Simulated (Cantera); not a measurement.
Mixture: C2H4 : O2 : N2 = 1 : 1.67 : 11.5 (molar parts), at 563 Torr, adiabatic and at constant volume. Ignition delay is the time to a rise of 400 K.

Computed with Cantera and GRI-Mech 3.0 (53 species, 325 reactions). GRI-Mech 3.0 was tuned for natural gas; its chemistry of ethylene as a main component is partial and can be far from experiment.

### Question
What does this change do: pressure from 563 Torr to 488 Torr?

### Answer
```tsv
quantity	before	after
delay at 1123 K	5.16 ms	4.88 ms
delay at 1198 K	0.636 ms	0.636 ms
delay at 1273 K	0.199 ms	0.218 ms
delay at 1348 K	0.106 ms	0.119 ms
delay at 1423 K	68.5 µs	77.9 µs
delay at 1498 K	48.7 µs	55.7 µs
apparent activation energy between 1348 and 1498 K	87 kJ/mol	85 kJ/mol
```

### Question
What does this change do: pressure from 563 Torr to 7500 Torr?

### Answer
```
quantity                                               before       after
--------------------------------------------------  ---------  ----------
delay at 1123 K                                       5.16 ms     8.42 ms
delay at 1198 K                                      0.636 ms     1.24 ms
delay at 1273 K                                      0.199 ms    0.196 ms
delay at 1348 K                                      0.106 ms     40.1 µs
delay at 1423 K                                       68.5 µs     12.3 µs
delay at 1498 K                                       48.7 µs     6.10 µs
apparent activation energy between 1348 and 1498 K  87 kJ/mol  210 kJ/mol
```
